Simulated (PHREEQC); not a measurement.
Model water analysis in mmol/kgw, 80 °C, pH 3.08, pe 12.9:

```tsv
constituent	mmol/kgw
Na	32.4
K	2.84
Ca	6.39
Mg	5.69
Cl	29.3
S(6)	34.3
Zn	2.08
```

Valence states are taken as typed.

Equilibrium calculation in PHREEQC: ion-association model, phreeqc.dat.

Give the saturation index SI = log(IAP/K) of Sylvite (KCl), Gypsum (CaSO4:2H2O), Halite (NaCl), before anything precipitates. Which could form?

Sylvite -5.51; Gypsum -0.25; Halite -4.89. All of them are undersaturated. (pH 3.08.)

Away from 25 °C the constants follow the database's enthalpies or fits; those with neither stay at their 25 °C values.
